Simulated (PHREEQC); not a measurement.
## Buffer: speciation

Dissolve 0.027 mol/kgw KH2PO4, 0.088 mol/kgw KOH and 0.058 mol/kgw NaCl at 20 °C. Closed to the air; pH follows from the charge balance.

The numbers come from PHREEQC with the ion-association model, phreeqc.dat.

Each row changes one thing in this solution. Precipitation was switched off in this run.

```tsv
case	pH	ionic strength (mol/kgw)	HPO4-2 (mol/kgw)	KHPO4- (mol/kgw)	NaHPO4- (mol/kgw)	H2PO4- (mol/kgw)	SI of Sylvite (KCl)	SI of Halite (NaCl)
as made	12.57	0.248	0.00245	0.000145	7.76e-5	4.13e-9	-3.36	-4.32
KOH replaced by K2CO3 at the same molality	10.20	0.326	0.0231	0.00216	0.000554	8.48e-6	-3.14	-4.43
temperature from 20 to 5 °C	13.12	0.252	0.00105	6.36e-5	3.40e-5	5.57e-10	-3.27	-4.31
KH2PO4 from 0.027 to 0.0135 mol/kgw	12.81	0.198	0.000835	4.76e-5	2.85e-5	8.65e-10	-3.39	-4.31
KOH replaced by KNO3 at the same molality	4.48	0.173	0.000118	7.98e-6	4.20e-6	0.0268	-3.33	-4.30
0.013 mol/kgw (CH3)4NF added	12.57	0.261	0.00240	0.000139	7.44e-5	4.02e-9	-3.37	-4.33
```

(CH3)4N+ isn't in the database: it is added as a free cation with an ion size of 4 Å. Constants without temperature data keep their 25 °C values here.
